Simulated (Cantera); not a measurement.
A perfectly stirred reactor is fed with C₂H₄ : O₂ : N₂ = 0.025 : 0.035 : 1 (molar parts), equivalence ratio 2.1, at 1.00 bar; it is held at 1423 K, and followed from long to short residence time.

Computed with Cantera and GRI-Mech 3.0 (53 species, 325 reactions). GRI-Mech 3.0 was tuned for natural gas; its chemistry of ethylene as a main component is partial and can be far from experiment. The temperature is held fixed by assumption; the heat of reaction is taken as removed at once.

Problem. What does this change do: C2H4 0.025 to 0.076 parts?

Solution. 
| quantity | before | after |
|---|---|---|
| x(C₂H₄) at τ = 0.330 s | 0.000358 | 0.00271 |
| x(O₂) at τ = 0.330 s | 0.000716 | 0.000655 |
| x(C₂H₆) at τ = 0.330 s | 1.34e-5 | 3.10e-5 |
| x(CH₂O) at τ = 0.330 s | 2.89e-6 | 6.28e-6 |
| x(HO₂) at τ = 0.330 s | 1.53e-7 | 1.40e-7 |
| x(C₂H₄) at τ = 28.0 ms | 0.000960 | 0.00642 |
| x(O₂) at τ = 28.0 ms | 0.00205 | 0.00191 |
| x(C₂H₆) at τ = 28.0 ms | 3.13e-5 | 9.85e-5 |
| x(CH₂O) at τ = 28.0 ms | 1.23e-5 | 2.97e-5 |
| x(HO₂) at τ = 28.0 ms | 7.37e-7 | 8.85e-7 |
GRI-Mech 3.0 stops at C3 and has no aromatics, soot or wall deposition, so with more carbon than oxygen in the feed, carbon stays in small species such as C2H2 where larger ones or solid carbon would form.

Problem. What does this change do: temperature 1423 to 1175 K?

Solution. 
```tsv
quantity	before	after
x(C₂H₄) at τ = 0.330 s	0.000358	0.00250
x(O₂) at τ = 0.330 s	0.000716	0.00235
x(C₂H₆) at τ = 0.330 s	1.34e-5	0.000112
x(CH₂O) at τ = 0.330 s	2.89e-6	4.04e-5
x(HO₂) at τ = 0.330 s	1.53e-7	1.51e-6
x(C₂H₄) at τ = 28.0 ms	0.000960	0.00548
x(O₂) at τ = 28.0 ms	0.00205	0.00662
x(C₂H₆) at τ = 28.0 ms	3.13e-5	0.000237
x(CH₂O) at τ = 28.0 ms	1.23e-5	0.000175
x(HO₂) at τ = 28.0 ms	7.37e-7	1.01e-5
```
